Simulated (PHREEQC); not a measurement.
PHREEQC input (ion-association model, wateq4f.dat):

```
SOLUTION 1
  temp 76
  units mmol/kgw
  pH 7 charge
  B 34
END
```

Output (species under 1e-12 mol/kgw left out):

```
Initial solution 1.

-----------------------------Solution composition------------------------------

	Elements           Molality       Moles

	B                 3.400e-02   3.400e-02

----------------------------Description of solution----------------------------

                                       pH  =   5.181      Charge balance
                                       pe  =   4.000
                        Activity of water  =   0.999
                 Ionic strength (mol/kgw)  =   6.618e-06
                       Mass of water (kg)  =   1.000e+00
                 Total alkalinity (eq/kg)  =  -4.153e-14
                       Temperature (°C)  =  76.00
                  Electrical balance (eq)  =   4.153e-14
 Percent error, 100*(Cat-|An|)/(Cat+|An|)  =   0.00
                               Iterations  =   7
                                  Total H  = 1.111144e+02
                                  Total O  = 5.560822e+01

----------------------------Distribution of species----------------------------

                                               Log       Log       Log    mole V
   Species          Molality    Activity  Molality  Activity     Gamma  cm³/mol

   H+              6.618e-06   6.597e-06    -5.179    -5.181    -0.001      0.00
   OH-             3.105e-08   3.095e-08    -7.508    -7.509    -0.001     (0)
   H2O             5.551e+01   9.994e-01     1.744    -0.000     0.000     18.49
B             3.400e-02
   H3BO3           3.399e-02   3.399e-02    -1.469    -1.469     0.000     (0)
   H2BO3-          6.587e-06   6.565e-06    -5.181    -5.183    -0.001     (0)

------------------------------Saturation indices-------------------------------

  Phase               SI** log IAP   log K(349 K,   1 atm)

  H2(g)           -18.36    -21.70   -3.34  H2
  H2O(g)           -0.38     -0.00    0.38  H2O
  O2(g)           -31.83    -34.93   -3.10  O2

**For a gas, SI = log10(fugacity). Fugacity = pressure * phi / 1 atm.
  For ideal gases, phi = 1.
```

No solid was allowed to form. Species that the database lacks are ignored. Away from 25 °C the constants follow the database's enthalpies or fits; those with neither stay at their 25 °C values. Rows of some solids may be left out of the saturation table. The pe isn't typed and stays at its default of 4, so the indices of metals, sulfur and redox gases mean little. Solids whose constants lack an enthalpy keep their 25 °C log K in the table.
